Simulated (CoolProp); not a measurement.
The fluid at 326.99 K and 0.263 MPa flows at 0.22 m/s in a round tube of 6 mm bore and 0.25 µm roughness, fully developed (64/Re and Nu = 3.66 if laminar; Colebrook and Gnielinski if turbulent). The same conditions are run with several fluids, on thermodynamics alone (safety and materials aside).

Model: reference Helmholtz-energy equation of state of each fluid (CHF3 (R23): Penoncello 2003; R152A: Outcalt 1996; R410A: Lemmon 2003; propylene: Lemmon 2013; R124: de Vries 1995), in CoolProp. Blends and air are pseudo-pure fits.

```
fluid       Reynolds number  Darcy friction factor  pressure drop (Pa/m)  heat-transfer coefficient (W/(m² K))  mass flow (kg/h)
----------  ---------------  ---------------------  --------------------  ------------------------------------  ----------------
CHF3 (R23)              558                  0.115                  3.18                                  9.38             0.154
R152A                   719                 0.0890                  2.39                                  10.4             0.149
R410A                   668                 0.0958                  2.78                                  9.53             0.161
propylene               587                  0.109                  1.84                                  12.4            0.0938
R124                   1290                 0.0494                  2.77                                  9.43             0.311
```

Transport values come from each fluid's own correlations; those of R152A, propylene, R124 are estimates that may be off by 10 % or more.
